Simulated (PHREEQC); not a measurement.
PHREEQC input (ion-association model, phreeqc.dat):

```
SOLUTION 1
  temp 45
  units mol/kgw
  pH 7 charge
  S(6) 0.23
  Cu(2) 0.23
  Cl 0.27013
  Na 0.27
END
```

Output:

```
Initial solution 1.

-----------------------------Solution composition------------------------------

	Elements           Molality       Moles

	Cl                2.701e-01   2.701e-01
	Cu(2)             2.300e-01   2.300e-01
	Na                2.700e-01   2.700e-01
	S(6)              2.300e-01   2.300e-01

----------------------------Description of solution----------------------------

                                       pH  =   4.184      Charge balance
                                       pe  =   4.000
    Specific Conductance (µS/cm,  45°C)  = 50005
                        Density (g/cm³)  =   1.03606
                               Volume (L)  =   1.01586
                        Activity of water  =   0.986
                 Ionic strength (mol/kgw)  =   7.088e-01
                       Mass of water (kg)  =   1.000e+00
                 Total alkalinity (eq/kg)  =  -1.300e-04
                       Temperature (°C)  =  45.00
                  Electrical balance (eq)  =  -3.463e-12
 Percent error, 100*(Cat-|An|)/(Cat+|An|)  =  -0.00
                               Iterations  =   9
                                  Total H  = 1.110130e+02
                                  Total O  = 5.642644e+01

----------------------------Distribution of species----------------------------

                                               Log       Log       Log    mole V
   Species          Molality    Activity  Molality  Activity     Gamma  cm³/mol

   H+              8.769e-05   6.549e-05    -4.057    -4.184    -0.127      0.00
   OH-             1.020e-09   6.072e-10    -8.991    -9.217    -0.225     -2.08
   H2O             5.551e+01   9.856e-01     1.744    -0.006     0.000     18.19
Cl            2.701e-01
   Cl-             2.311e-01   1.428e-01    -0.636    -0.845    -0.209     19.12
   CuCl+           3.554e-02   2.189e-02    -1.449    -1.660    -0.210     -1.73
   CuCl2           1.746e-03   2.056e-03    -2.758    -2.687     0.071     49.01
   CuCl3-          2.356e-06   1.451e-06    -5.628    -5.838    -0.210     (0)
   CuCl4-2         8.880e-09   1.602e-09    -8.052    -8.795    -0.744     (0)
Cu(2)         2.300e-01
   Cu+2            1.055e-01   2.276e-02    -0.977    -1.643    -0.666    -25.40
   CuSO4           8.701e-02   1.024e-01    -1.060    -0.990     0.071     15.02
   CuCl+           3.554e-02   2.189e-02    -1.449    -1.660    -0.210     -1.73
   CuCl2           1.746e-03   2.056e-03    -2.758    -2.687     0.071     49.01
   Cu2(OH)2+2      1.087e-04   3.301e-05    -3.964    -4.481    -0.517     (0)
   CuOH+           5.561e-06   3.425e-06    -5.255    -5.465    -0.210     (0)
   CuCl3-          2.356e-06   1.451e-06    -5.628    -5.838    -0.210     (0)
   Cu(OH)2         9.150e-08   1.077e-07    -7.039    -6.968     0.071     (0)
   CuCl4-2         8.880e-09   1.602e-09    -8.052    -8.795    -0.744     (0)
   Cu(OH)3-        1.316e-16   9.769e-17   -15.881   -16.010    -0.129     (0)
   Cu(OH)4-2       9.658e-25   2.934e-25   -24.015   -24.533    -0.517     (0)
H(0)          4.279e-20
   H2              2.140e-20   2.519e-20   -19.670   -19.599     0.071     28.59
Na            2.700e-01
   Na+             2.418e-01   1.712e-01    -0.616    -0.767    -0.150      0.21
   NaSO4-          2.816e-02   1.871e-02    -1.550    -1.728    -0.178     20.91
   NaOH            8.827e-21   1.039e-20   -20.054   -19.983     0.071     (0)
O(0)          0.000e+00
   O2              0.000e+00   0.000e+00   -47.217   -47.146     0.071     31.67
S(6)          2.300e-01
   SO4-2           1.146e-01   1.937e-02    -0.941    -1.713    -0.772     19.65
   CuSO4           8.701e-02   1.024e-01    -1.060    -0.990     0.071     15.02
   NaSO4-          2.816e-02   1.871e-02    -1.550    -1.728    -0.178     20.91
   HSO4-           2.654e-04   1.970e-04    -3.576    -3.705    -0.129     41.98

------------------------------Saturation indices-------------------------------

  Phase               SI** log IAP   log K(318 K,   1 atm)

  H2(g)           -16.47    -19.60   -3.13  H2
  H2O(g)           -1.03     -0.01    1.03  H2O
  Halite           -3.20     -1.61    1.59  NaCl
  O2(g)           -44.14    -47.15   -3.01  O2

**For a gas, SI = log10(fugacity). Fugacity = pressure * phi / 1 atm.
  For ideal gases, phi = 1.
```

This is a speciation only: nothing precipitates in the calculation. Ionic strength above about 0.7 mol/kgw puts this run outside the model's range. Complexes and solids missing from the database can't appear. At this temperature some constants are extrapolated from 25 °C, and those without enthalpy data are left unchanged. Rows of some solids may be left out of the saturation table. The pe isn't typed and stays at its default of 4, so the indices of metals, sulfur and redox gases mean little. The printed conductance leaves out ions that have no diffusion coefficient in the database. Solids whose constants lack an enthalpy keep their 25 °C log K in the table.
